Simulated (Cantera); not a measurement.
Cantera with NASA thermochemical tables; ideal gases at 1 bar, condensed phases pure. Values are per mole of reaction as written; species without (g) are pure solids or liquids, kept so even where they would boil at 1 bar.

2 NO2(g) + 8 Cs(g) + 4 H2O(g) ⇌ 8 CsOH + N2(g)

| T (K) | ΔH° (kJ) | ΔS° (J/K) | ΔG° (kJ) | log10 K |
|---|---|---|---|---|
| 1273 | -2701.7 | -1101.9 | -1299.0 | 53.30 |
| 1298 | -2695.9 | -1097.3 | -1271.5 | 51.17 |
| 1323 | -2690.1 | -1092.9 | -1244.2 | 49.12 |
| 1348 | -2684.3 | -1088.6 | -1216.9 | 47.15 |
| 1373 | -2678.6 | -1084.3 | -1189.7 | 45.26 |
| 1398 | ? | ? | ? | ? |
| 1423 | -2667.2 | -1076.2 | -1135.7 | 41.69 |
| 1448 | ? | ? | ? | ? |
| 1473 | -2655.9 | -1068.4 | -1082.1 | 38.37 |

Task: Complete the blanks.

Result: 
- 1398, ΔH° (kJ): -2672.8
- 1398, ΔS° (J/K): -1080.2
- 1398, ΔG° (kJ): -1162.7
- 1398, log10 K: 43.44
- 1448, ΔH° (kJ): -2661.5
- 1448, ΔS° (J/K): -1072.3
- 1448, ΔG° (kJ): -1108.9
- 1448, log10 K: 40.00
